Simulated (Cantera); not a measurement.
Cantera run, input and output.

```python
import numpy as np
import cantera as ct

gas = ct.Solution("gri30.yaml")
gas.TPX = 1725, 500000, {'C2H4': 1, 'O2': 2.14, 'N2': 8.06}
reactor = ct.IdealGasReactor(gas, energy="on", clone=False)
net = ct.ReactorNet([reactor])
net.rtol, net.atol = 1e-08, 1e-16
show = ['C2H4', 'O2', 'CO', 'H2O', 'H', 'HCO']
times = np.geomspace(7e-06, 0.2, 16)

steps = ct.SolutionArray(gas, extra=["t"])
rows = []
print(f"{'t/s':>10s}{'T/K':>9s}{'P/Pa':>11s}" + "".join(f"{s:>11s}" for s in show))
for t in times:
    while net.time < t:
        t_next = net.step()
        steps.append(gas.state, t=t_next)
    rows.append([np.interp(t, steps.t, y) for y in (steps.T, steps.P, *steps(*show).X.T)])
    print(f"{t:10.3e}{rows[-1][0]:9.1f}{rows[-1][1]:11.4g}" + "".join(f"{x:11.3e}" for x in rows[-1][2:]))
rate = np.gradient(steps.T, steps.t)
print("integrator steps:", len(steps.t))
if steps.T.max() > steps.T[0] + 200:
    print(f"time of steepest temperature rise: {steps.t[rate.argmax()]:.4e} s")
gas.TPX = 1725, 500000, {'C2H4': 1, 'O2': 2.14, 'N2': 8.06}
gas.equilibrate("UV")
print(f"equilibrium (UV): T = {gas.T:.1f} K  " + "  ".join(f"{s} {gas[s].X[0]:.3e}" for s in show))
```

Result:

```
       t/s      T/K       P/Pa       C2H4         O2         CO        H2O          H        HCO
 7.000e-06   3305.7  1.077e+06  1.488e-18  7.898e-03  1.227e-01  9.450e-02  2.461e-02  1.781e-06
 1.387e-05   3315.4  1.079e+06  1.930e-18  7.072e-03  1.230e-01  9.523e-02  2.354e-02  1.774e-06
 2.749e-05   3307.1  1.076e+06  2.105e-18  6.488e-03  1.236e-01  9.505e-02  2.326e-02  1.770e-06
 5.449e-05   3303.0  1.075e+06  2.190e-18  6.222e-03  1.238e-01  9.494e-02  2.313e-02  1.768e-06
 1.080e-04   3302.5  1.074e+06  2.201e-18  6.190e-03  1.238e-01  9.493e-02  2.311e-02  1.768e-06
 2.140e-04   3302.4  1.074e+06  2.201e-18  6.190e-03  1.238e-01  9.493e-02  2.311e-02  1.768e-06
 4.241e-04   3302.4  1.074e+06  2.201e-18  6.190e-03  1.238e-01  9.493e-02  2.311e-02  1.768e-06
 8.405e-04   3302.4  1.074e+06  2.201e-18  6.190e-03  1.238e-01  9.493e-02  2.311e-02  1.768e-06
 1.666e-03   3302.4  1.074e+06  2.201e-18  6.190e-03  1.238e-01  9.493e-02  2.311e-02  1.768e-06
 3.301e-03   3302.4  1.074e+06  2.201e-18  6.190e-03  1.238e-01  9.493e-02  2.311e-02  1.768e-06
 6.542e-03   3302.4  1.074e+06  2.201e-18  6.190e-03  1.238e-01  9.493e-02  2.311e-02  1.768e-06
 1.297e-02   3302.4  1.074e+06  2.201e-18  6.190e-03  1.238e-01  9.493e-02  2.311e-02  1.768e-06
 2.569e-02   3302.4  1.074e+06  2.201e-18  6.190e-03  1.238e-01  9.493e-02  2.311e-02  1.768e-06
 5.092e-02   3302.4  1.074e+06  2.201e-18  6.190e-03  1.238e-01  9.493e-02  2.311e-02  1.768e-06
 1.009e-01   3302.4  1.074e+06  2.201e-18  6.190e-03  1.238e-01  9.493e-02  2.311e-02  1.768e-06
 2.000e-01   3302.4  1.074e+06  2.201e-18  6.190e-03  1.238e-01  9.493e-02  2.311e-02  1.768e-06
integrator steps: 1482
time of steepest temperature rise: 3.0997e-06 s
equilibrium (UV): T = 3302.4 K  C2H4 2.328e-18  O2 6.190e-03  CO 1.238e-01  H2O 9.493e-02  H 2.311e-02  HCO 1.768e-06
```

Computed with Cantera and GRI-Mech 3.0 (53 species, 325 reactions). GRI-Mech 3.0 was tuned for natural gas; its chemistry of ethylene as a main component is partial and can be far from experiment. Above 3000 K some thermodynamic fits are extrapolated.
